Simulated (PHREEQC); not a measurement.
Part of a PHREEQC output (ion-association model, wateq4f.dat) (species under 1e-09 mol/kgw left out):

```
Initial solution 1.

-----------------------------Solution composition------------------------------

	Elements           Molality       Moles

	Na                5.500e-03   5.500e-03
	P                 5.500e-03   5.500e-03
	S(6)              6.300e-03   6.300e-03
	Si                1.100e-03   1.100e-03

----------------------------Description of solution----------------------------

                                       pH  =   2.147      Charge balance
                                       pe  =   4.000
                        Activity of water  =   1.000
                 Ionic strength (mol/kgw)  =   1.763e-02
                       Mass of water (kg)  =   1.000e+00
                 Total alkalinity (eq/kg)  =  -1.260e-02
                       Temperature (°C)  =  25.00
                  Electrical balance (eq)  =   9.654e-15
 Percent error, 100*(Cat-|An|)/(Cat+|An|)  =   0.00
                               Iterations  =  10
                                  Total H  = 1.110404e+02
                                  Total O  = 5.555782e+01

----------------------------Distribution of species----------------------------

                                               Log       Log       Log    mole V
   Species          Molality    Activity  Molality  Activity     Gamma  cm³/mol

   H+              7.966e-03   7.122e-03    -2.099    -2.147    -0.049      0.00
   H2O             5.551e+01   9.996e-01     1.744    -0.000     0.000     18.07
Na            5.500e-03
   Na+             5.431e-03   4.771e-03    -2.265    -2.321    -0.056     (0)
   NaSO4-          6.870e-05   6.056e-05    -4.163    -4.218    -0.055     (0)
P             5.500e-03
   H2PO4-          2.864e-03   2.524e-03    -2.543    -2.598    -0.055     (0)
   H3PO4           2.636e-03   2.647e-03    -2.579    -2.577     0.002     (0)
   HPO4-2          3.672e-08   2.201e-08    -7.435    -7.657    -0.222     (0)
S(6)          6.300e-03
   SO4-2           4.233e-03   2.533e-03    -2.373    -2.596    -0.223     (0)
   HSO4-           1.998e-03   1.754e-03    -2.699    -2.756    -0.057     (0)
   NaSO4-          6.870e-05   6.056e-05    -4.163    -4.218    -0.055     (0)
Si            1.100e-03
   H4SiO4          1.100e-03   1.104e-03    -2.959    -2.957     0.002     (0)

------------------------------Saturation indices-------------------------------

  Phase               SI** log IAP   log K(298 K,   1 atm)

  Chalcedony        0.59     -2.96   -3.55  SiO2
  Cristobalite      0.63     -2.96   -3.59  SiO2
  H2(g)           -12.29    -15.44   -3.15  H2
  H2O(g)           -1.51     -0.00    1.51  H2O
  Mirabilite       -6.13     -7.24   -1.11  Na2SO4:10H2O
  O2(g)           -58.60    -61.49   -2.89  O2
  Quartz            1.02     -2.96   -3.98  SiO2
  Silicagel         0.06     -2.96   -3.02  SiO2
  SiO2(a)          -0.24     -2.96   -2.71  SiO2
  Thenardite       -7.06     -7.24   -0.18  Na2SO4

**For a gas, SI = log10(fugacity). Fugacity = pressure * phi / 1 atm.
  For ideal gases, phi = 1.
```

Question: What share of the P does its main species hold, and what mean charge does dissolved P carry?

Answer: H2PO4- holds 52 % of the P; over all its species the charge per P is -0.52.

This is a speciation only: nothing precipitates in the calculation. Saturation is exceeded, for instance for Quartz (slow to form), Chalcedony (slow to form); the values hold only as long as no solid forms. H3PO4, which wateq4f.dat lacks, is added to it with the constant of phreeqc.dat. Rows of some solids may be left out of the saturation table. The pe isn't typed and stays at its default of 4, so the indices of metals, sulfur and redox gases mean little.
